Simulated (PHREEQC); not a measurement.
Part of a PHREEQC output (ion-association model, wateq4f.dat) (species under 1e-09 mol/kgw left out):

```
Initial solution 1.

-----------------------------Solution composition------------------------------

	Elements           Molality       Moles

	F                 4.665e-02   4.665e-02
	K                 5.400e-03   5.400e-03
	Si                4.100e-05   4.100e-05

----------------------------Description of solution----------------------------

                                       pH  =   2.603      Charge balance
                                       pe  =   4.000
                        Activity of water  =   0.999
                 Ionic strength (mol/kgw)  =   8.161e-03
                       Mass of water (kg)  =   1.000e+00
                 Total alkalinity (eq/kg)  =  -4.125e-02
                       Temperature (°C)  =  45.00
                  Electrical balance (eq)  =  -1.624e-17
 Percent error, 100*(Cat-|An|)/(Cat+|An|)  =  -0.00
                               Iterations  =  11
                                  Total H  = 1.110535e+02
                                  Total O  = 5.550622e+01

----------------------------Distribution of species----------------------------

                                               Log       Log       Log    mole V
   Species          Molality    Activity  Molality  Activity     Gamma  cm³/mol

   H+              2.720e-03   2.494e-03    -2.565    -2.603    -0.038      0.00
   H2O             5.551e+01   9.991e-01     1.744    -0.000     0.000     18.19
F             4.665e-02
   HF              3.440e-02   3.447e-02    -1.463    -1.463     0.001     (0)
   F-              7.005e-03   6.340e-03    -2.155    -2.198    -0.043     (0)
   H2F2            1.463e-03   1.465e-03    -2.835    -2.834     0.001     (0)
   HF2-            1.033e-03   9.349e-04    -2.986    -3.029    -0.043     (0)
   SiF6-2          4.100e-05   2.796e-05    -4.387    -4.554    -0.166     (0)
K             5.400e-03
   K+              5.400e-03   4.889e-03    -2.268    -2.311    -0.043     (0)
Si            4.100e-05
   SiF6-2          4.100e-05   2.796e-05    -4.387    -4.554    -0.166     (0)

------------------------------Saturation indices-------------------------------

  Phase               SI** log IAP   log K(318 K,   1 atm)

  Chalcedony       -7.05    -10.39   -3.33  SiO2
  Cristobalite     -7.05    -10.39   -3.33  SiO2
  H2(g)           -13.21    -16.44   -3.23  H2
  H2O(g)           -1.03     -0.00    1.03  H2O
  O2(g)           -50.45    -53.46   -3.01  O2
  Quartz           -6.68    -10.39   -3.70  SiO2
  Silicagel        -7.57    -10.39   -2.81  SiO2
  SiO2(a)          -7.83    -10.39   -2.56  SiO2

**For a gas, SI = log10(fugacity). Fugacity = pressure * phi / 1 atm.
  For ideal gases, phi = 1.
```

What share of the F does its main species hold, and what mean charge does dissolved F carry?

HF holds 74 % of the F; over all its species the charge per F is -0.17.

No solid was allowed to form. wateq4f.dat counts part of the HF as a dimer, H2F2, which phreeqc.dat doesn't know; its constant is uncertain. At this temperature some constants are extrapolated from 25 °C, and those without enthalpy data are left unchanged. SiF6-2 is the database's only silicon fluoride. Rows of some solids may be left out of the saturation table. The pe isn't typed and stays at its default of 4, so the indices of metals, sulfur and redox gases mean little. Solids whose constants lack an enthalpy keep their 25 °C log K in the table.
